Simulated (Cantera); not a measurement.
Premixed flame

A freely propagating, adiabatic, planar premixed flame of 4.65 % C2H4, 19.1 % O2, 76.2 % N2, unburnt at 425 K and 5.00 bar; multicomponent transport, grid criteria slope 0.08 and curve 0.16, no radiation.

Computed with Cantera and GRI-Mech 3.0 (53 species, 325 reactions). GRI-Mech 3.0 was tuned for natural gas; its chemistry of ethylene as a main component is partial and can be far from experiment. Burning velocities carry a grid error of a few per cent, more on coarse grids.

```
z (mm)   T (K)  u (m/s)    x C2H4    x O2   x CH2CO       x O    x C2H      x OH
-------  -----  -------  --------  ------  --------  --------  -------  --------
-0.271     425    0.534    0.0465   0.191   2.62e-8     <1e-8    <1e-8     <1e-8
-0.181     427    0.537    0.0464   0.191   2.89e-7     <1e-8    <1e-8     <1e-8
-0.136     433    0.544    0.0464   0.190   1.82e-6     <1e-8    <1e-8     <1e-8
-0.0905    473    0.597    0.0456   0.187   2.33e-5     <1e-8    <1e-8   1.25e-8
-0.0452    776    0.988    0.0369   0.163  0.000454   5.22e-7    <1e-8   8.27e-6
-0.0226   1146     1.47    0.0217   0.131   0.00149   3.03e-5    <1e-8  0.000186
0         1523     1.97   0.00529  0.0953   0.00182  0.000463  1.65e-7   0.00116
0.0226    1721     2.22  0.000336  0.0747  0.000458   0.00183  1.77e-7   0.00292
0.0452    1811     2.32   9.41e-6  0.0659   4.62e-5   0.00266  1.53e-8   0.00408
0.0905    1914     2.44   1.00e-8  0.0586   3.88e-7   0.00246    <1e-8   0.00468
0.181     2009     2.54     <1e-8  0.0539     <1e-8   0.00148    <1e-8   0.00419
0.362     2067     2.61     <1e-8  0.0518     <1e-8  0.000630    <1e-8   0.00296
0.724     2092     2.63     <1e-8  0.0510     <1e-8  0.000257    <1e-8   0.00197
```
x: mole fraction of selected species; z is measured from the peak of heat release.

- laminar burning velocity = 53.4 cm/s
- thermal thickness = 0.0905 mm
- peak x(CH2CO) = 0.00204
- peak x(O) = 0.00273
- peak x(C2H) = 2.75e-7
- peak x(OH) = 0.00469
